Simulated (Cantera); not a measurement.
Standard-state values (1 bar) from the NASA 1993 polynomials, evaluated with Cantera. Values are per mole of reaction as written; species without (g) are pure solids or liquids, kept so even where they would boil at 1 bar.

Question: Between 300 and 1000 K, where is each reaction favourable under standard conditions?
- 6 Fe2Cl6(g) + 3 C3H8(g) = 8 CH3Cl(g) + 12 FeCl2 + CCl4(g)
- 4 CHCl3(g) + 12 FeCl2 + 2 C3H8(g) = 12 FeCl3(g) + 5 C2H4(g)
- C2H2(g) + 8 FeCl3 = 8 FeCl2(g) + 2 CCl4(g) + H2(g)

Answer: 
- 6 Fe2Cl6(g) + 3 C3H8(g) = 8 CH3Cl(g) + 12 FeCl2 + CCl4(g): ΔG° is -484 kJ at 300 K and -258 kJ at 1000 K; it stays negative (K > 1). ΔH° is -2 kJ and ΔS° 256 J/K at 1000 K.
- 4 CHCl3(g) + 12 FeCl2 + 2 C3H8(g) = 12 FeCl3(g) + 5 C2H4(g): ΔG° is 1322 kJ at 300 K and 5 kJ at 1000 K; it stays positive (K < 1). ΔH° is 1237 kJ and ΔS° 1232 J/K at 1000 K.
- C2H2(g) + 8 FeCl3 = 8 FeCl2(g) + 2 CCl4(g) + H2(g): ΔG° is 1106 kJ at 300 K and 234 kJ at 1000 K; it stays positive (K < 1). ΔH° is 1061 kJ and ΔS° 827 J/K at 1000 K.
